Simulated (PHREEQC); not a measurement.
4.6 g of hydrous ferric oxide (600 m²/g; 0.2 weak and 0.005 strong sites per Fe, Dzombak-Morel constants, diffuse double layer) in 1 kg of water with 0.3 mol/kgw of an inert sodium salt and 0.014 mmol/kgw NaH2PO4, 6.1 mmol/kgw CuCl2 and 0.032 mmol/kgw NaF, at 25 °C; the pH is set by adding NaOH or the inert anion's acid. O2 is buffered at 0.21 atm. The system is closed to CO2. Nothing may precipitate in this run.

Base run: PHREEQC, ion-association model, wateq4f.dat. Each further column changes one thing. The table gives Cu sorbed (%).

```csv
pH,base,no electrostatic term (-no_edl),background salt from 0.3 to 0.03 mol/kgw,oxide from 4.6 to 23 g/kgw
4,8.6,8.9,10.5,34.8
4.75,53.3,58.1,54.3,89.9
5.88,97.9,99.3,95.6,99.9
6.62,99.7,100.0,99.1,100.0
7.38,99.9,100.0,99.2,100.0
8.12,99.5,100.0,96.9,100.0
9.25,94.1,99.4,89.1,100.0
10,85.8,89.8,84.8,100.0
```

In at least one series the solution becomes supersaturated in solids that the run did not let form, among them Tenorite, Atacamite. H3PO4, which wateq4f.dat lacks, is added to it with the constant of phreeqc.dat. The database has no phosphate complexes of Cu. The database's constant for dissolved Cu(OH)2 is higher than later reviews accept.
